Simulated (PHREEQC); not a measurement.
Part of a PHREEQC output (ion-association model, wateq4f.dat) (species under 1e-09 mol/kgw left out):

```
Initial solution 1.

-----------------------------Solution composition------------------------------

	Elements           Molality       Moles

	Cl                1.000e-02   1.000e-02
	F                 1.310e-02   1.310e-02
	Na                2.200e-02   2.200e-02

----------------------------Description of solution----------------------------

                                       pH  =   4.195      Charge balance
                                       pe  =   4.000
                        Activity of water  =   0.999
                 Ionic strength (mol/kgw)  =   2.196e-02
                       Mass of water (kg)  =   1.000e+00
                 Total alkalinity (eq/kg)  =  -1.100e-03
                       Temperature (°C)  =  25.00
                  Electrical balance (eq)  =   1.858e-12
 Percent error, 100*(Cat-|An|)/(Cat+|An|)  =   0.00
                               Iterations  =   8
                                  Total H  = 1.110135e+02
                                  Total O  = 5.550622e+01

----------------------------Distribution of species----------------------------

                                               Log       Log       Log    mole V
   Species          Molality    Activity  Molality  Activity     Gamma  cm³/mol

   H+              7.204e-05   6.383e-05    -4.142    -4.195    -0.053      0.00
   H2O             5.551e+01   9.992e-01     1.744    -0.000     0.000     18.07
Cl            1.000e-02
   Cl-             1.000e-02   8.625e-03    -2.000    -2.064    -0.064     (0)
F             1.310e-02
   F-              1.192e-02   1.027e-02    -1.924    -1.988    -0.065     (0)
   HF              9.780e-04   9.830e-04    -3.010    -3.007     0.002     (0)
   NaF             1.117e-04   1.122e-04    -3.952    -3.950     0.002     (0)
   HF2-            4.494e-05   3.873e-05    -4.347    -4.412    -0.065     (0)
   H2F2            2.505e-06   2.518e-06    -5.601    -5.599     0.002     (0)
Na            2.200e-02
   Na+             2.189e-02   1.899e-02    -1.660    -1.721    -0.062     (0)
   NaF             1.117e-04   1.122e-04    -3.952    -3.950     0.002     (0)

------------------------------Saturation indices-------------------------------

  Phase               SI** log IAP   log K(298 K,   1 atm)

  H2(g)           -16.39    -19.54   -3.15  H2
  H2O(g)           -1.51     -0.00    1.51  H2O
  Halite           -5.37     -3.79    1.58  NaCl
  O2(g)           -50.41    -53.30   -2.89  O2

**For a gas, SI = log10(fugacity). Fugacity = pressure * phi / 1 atm.
  For ideal gases, phi = 1.
```

Task: What share of the F does its main species hold, and what mean charge does dissolved F carry?

Result: F- holds 91 % of the F; over all its species the charge per F is -0.91.

This is a speciation only: nothing precipitates in the calculation. Rows of some solids may be left out of the saturation table. The pe isn't typed and stays at its default of 4, so the indices of metals, sulfur and redox gases mean little.
